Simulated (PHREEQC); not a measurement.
PHREEQC input (ion-association model, phreeqc.dat):

```
SOLUTION 1
  temp 25
  units mol/kgw
  pH 7 charge
  F 0.0044
END
```

Output (species under 1e-10 mol/kgw left out):

```
Initial solution 1.

-----------------------------Solution composition------------------------------

	Elements           Molality       Moles

	F                 4.400e-03   4.400e-03

----------------------------Description of solution----------------------------

                                       pH  =   2.852      Charge balance
                                       pe  =   4.000
    Specific Conductance (µS/cm,  25°C)  = 573
                        Density (g/cm³)  =   0.99710
                               Volume (L)  =   1.00300
                        Activity of water  =   1.000
                 Ionic strength (mol/kgw)  =   1.463e-03
                       Mass of water (kg)  =   1.000e+00
                 Total alkalinity (eq/kg)  =  -4.400e-03
                       Temperature (°C)  =  25.00
                  Electrical balance (eq)  =  -1.305e-15
 Percent error, 100*(Cat-|An|)/(Cat+|An|)  =  -0.00
                               Iterations  =   7
                                  Total H  = 1.110168e+02
                                  Total O  = 5.550622e+01

----------------------------Distribution of species----------------------------

                                               Log       Log       Log    mole V
   Species          Molality    Activity  Molality  Activity     Gamma  cm³/mol

   H+              1.463e-03   1.405e-03    -2.835    -2.852    -0.018      0.00
   H2O             5.551e+01   9.999e-01     1.744    -0.000     0.000     18.07
F             4.400e-03
   HF              2.921e-03   2.921e-03    -2.535    -2.534     0.000     12.50
   F-              1.447e-03   1.386e-03    -2.840    -2.858    -0.019     -1.31
   HF2-            1.622e-05   1.554e-05    -4.790    -4.809    -0.019     22.07

------------------------------Saturation indices-------------------------------

  Phase               SI** log IAP   log K(298 K,   1 atm)

  H2(g)           -13.75    -16.85   -3.10  H2
  H2O(g)           -1.50     -0.00    1.50  H2O
  O2(g)           -55.78    -58.67   -2.89  O2

**For a gas, SI = log10(fugacity). Fugacity = pressure * phi / 1 atm.
  For ideal gases, phi = 1.
```

No solid was allowed to form. Rows of some solids may be left out of the saturation table. The pe isn't typed and stays at its default of 4, so the indices of metals, sulfur and redox gases mean little.
